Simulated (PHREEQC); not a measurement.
Part of a PHREEQC output (ion-association model, phreeqc.dat) (species under 1e-09 mol/kgw left out):

```
Initial solution 1.

-----------------------------Solution composition------------------------------

	Elements           Molality       Moles

	C(4)              1.100e-02   1.100e-02
	Na                2.770e-02   2.770e-02

----------------------------Description of solution----------------------------

                                       pH  =  10.100      Charge balance
                                       pe  =   4.000
    Specific Conductance (µS/cm,  95°C)  = 7820
                        Density (g/cm³)  =   0.96328
                               Volume (L)  =   1.03959
                        Activity of water  =   0.999
                 Ionic strength (mol/kgw)  =   2.241e-02
                       Mass of water (kg)  =   1.000e+00
                 Total alkalinity (eq/kg)  =   2.770e-02
                       Total CO2 (mol/kg)  =   1.100e-02
                       Temperature (°C)  =  95.00
                  Electrical balance (eq)  =  -6.749e-14
 Percent error, 100*(Cat-|An|)/(Cat+|An|)  =  -0.00
                               Iterations  =   7
                                  Total H  = 1.110211e+02
                                  Total O  = 5.554638e+01

----------------------------Distribution of species----------------------------

                                               Log       Log       Log    mole V
   Species          Molality    Activity  Molality  Activity     Gamma  cm³/mol

   OH-             7.165e-03   6.025e-03    -2.145    -2.220    -0.075     -5.29
   H2O             5.551e+01   9.993e-01     1.744    -0.000     0.000     18.73
C(4)          1.100e-02
   NaCO3-          7.410e-03   6.261e-03    -2.130    -2.203    -0.073     -1.94
   CO3-2           2.125e-03   1.120e-03    -2.673    -2.951    -0.278    -11.78
   HCO3-           1.456e-03   1.240e-03    -2.837    -2.907    -0.070     25.22
   NaHCO3          8.658e-06   8.703e-06    -5.063    -5.060     0.002      1.80
   CO2             2.473e-07   2.485e-07    -6.607    -6.605     0.002     38.49
Na            2.770e-02
   Na+             2.028e-02   1.720e-02    -1.693    -1.764    -0.072      0.45
   NaCO3-          7.410e-03   6.261e-03    -2.130    -2.203    -0.073     -1.94
   NaHCO3          8.658e-06   8.703e-06    -5.063    -5.060     0.002      1.80

------------------------------Saturation indices-------------------------------

  Phase               SI** log IAP   log K(368 K,   1 atm)

  CO2(g)           -4.64     -6.60   -1.96  CO2
  H2(g)           -28.49    -31.59   -3.11  H2
  H2O(g)           -0.08     -0.00    0.08  H2O
  O2(g)            -7.78    -10.90   -3.11  O2

**For a gas, SI = log10(fugacity). Fugacity = pressure * phi / 1 atm.
  For ideal gases, phi = 1.
```

Q: What share of the Na does its main species hold, and what mean charge does dissolved Na carry?

A: Na+ holds 73 % of the Na; over all its species the charge per Na is 0.46.

Precipitation was switched off in this run. Away from 25 °C the constants follow the database's enthalpies or fits; those with neither stay at their 25 °C values. Rows of some solids may be left out of the saturation table. The pe isn't typed and stays at its default of 4, so the indices of metals, sulfur and redox gases mean little. Solids whose constants lack an enthalpy keep their 25 °C log K in the table.
